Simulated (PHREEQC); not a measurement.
Synthetic water in mmol/kgw, 25 °C, pH 7.14: Na 193; K 1.43; Ca 6.96; Mg 10.1; Cl 212; S(6) 4.54; Alkalinity (meq/kgw) 0.0189; Sr 0.0622.

Valence states are taken as typed.

The numbers come from PHREEQC with the Pitzer model, pitzer.dat.

Each row changes one thing in this solution. Precipitation was switched off in this run.

```csv
case,HCO3- (mol/kgw),CO2 (mol/kgw),MgOH+ (mol/kgw),CO3-2 (mol/kgw),MgCO3 (mol/kgw),HSO4- (mol/kgw),SI of Celestite (SrSO4),SI of Gypsum (CaSO4:2H2O)
as made,1.86e-5,2.21e-6,6.88e-8,4.73e-8,2.31e-8,7.77e-9,-1.19,-1.21
temperature from 25 to 45 °C at the same typed pH,1.76e-5,1.75e-6,3.40e-7,6.14e-8,[?],1.34e-8,-1.11,-1.21
pH from 7.14 to 8.14 at the same alkalinity,1.50e-5,1.78e-7,6.88e-7,3.81e-7,[?],7.77e-10,-1.19,-1.21
pH from 7.14 to 6.14 at the same alkalinity,1.99e-5,2.36e-5,6.88e-9,5.05e-9,[?],7.77e-8,-1.19,-1.21
Mg from 10.1 to 5.05 mmol/kgw,1.86e-5,2.26e-6,3.46e-8,4.60e-8,1.19e-8,8.05e-9,-1.16,-1.19
```

**Question.** Complete the blanks.

**Answer.** 
- temperature from 25 to 45 °C at the same typed pH, MgCO3 (mol/kgw): 3.65e-8
- pH from 7.14 to 8.14 at the same alkalinity, MgCO3 (mol/kgw): 1.86e-7
- pH from 7.14 to 6.14 at the same alkalinity, MgCO3 (mol/kgw): 2.47e-9

At this temperature some constants are extrapolated from 25 °C, and those without enthalpy data are left unchanged.
